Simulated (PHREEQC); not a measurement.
KI is added in steps, without added water, to 1 kg of water holding 0.013 mol/kgw Ag2SO4, 0.0037 mol/kgw HF and 0.044 mol/kgw Na2SO4, at 95 °C. O2 is buffered at 0.21 atm. The system is closed to CO2. Only these solids could form: Iodyrite, Ag2O, Ag2SO4, Mirabilite.

Base run: PHREEQC, ion-association model, wateq4f.dat. Each further column changes one thing. The table gives KSO4- (mol/kgw).

```json
[
 {"KI added (mol)": "0", "base": "0", "diluted 10-fold with water": "0", "temperature from 95 to 40 °C": "0", "Ag2SO4 replaced by Rb2SO4 at the same molality": "0", "no solid may form": "0"},
 {"KI added (mol)": "0.02031", "base": "0.00362", "diluted 10-fold with water": "0.000775", "temperature from 95 to 40 °C": "0.00225", "Ag2SO4 replaced by Rb2SO4 at the same molality": "0.00355", "no solid may form": "0.00361"},
 {"KI added (mol)": "0.04469", "base": "0.00739", "diluted 10-fold with water": "0.00127", "temperature from 95 to 40 °C": "0.00469", "Ag2SO4 replaced by Rb2SO4 at the same molality": "0.00711", "no solid may form": "0.00744"},
 {"KI added (mol)": "0.065", "base": "0.00977", "diluted 10-fold with water": "0.00157", "temperature from 95 to 40 °C": "0.00641", "Ag2SO4 replaced by Rb2SO4 at the same molality": "0.00962", "no solid may form": "0.00978"},
 {"KI added (mol)": "0.08531", "base": "0.0117", "diluted 10-fold with water": "0.00180", "temperature from 95 to 40 °C": "0.00793", "Ag2SO4 replaced by Rb2SO4 at the same molality": "0.0118", "no solid may form": "0.0116"},
 {"KI added (mol)": "0.1097", "base": "0.0137", "diluted 10-fold with water": "0.00202", "temperature from 95 to 40 °C": "0.00955", "Ag2SO4 replaced by Rb2SO4 at the same molality": "0.0140", "no solid may form": "0.0135"},
 {"KI added (mol)": "0.13", "base": "0.0150", "diluted 10-fold with water": "0.00216", "temperature from 95 to 40 °C": "0.0107", "Ag2SO4 replaced by Rb2SO4 at the same molality": "0.0157", "no solid may form": "0.0149"}
]
```

At this temperature some constants are extrapolated from 25 °C, and those without enthalpy data are left unchanged. In at least one series the solution becomes supersaturated in solids that the run did not let form, among them Iodyrite. Solids allowed in the column 'Ag2SO4 replaced by Rb2SO4 at the same molality': Mirabilite.
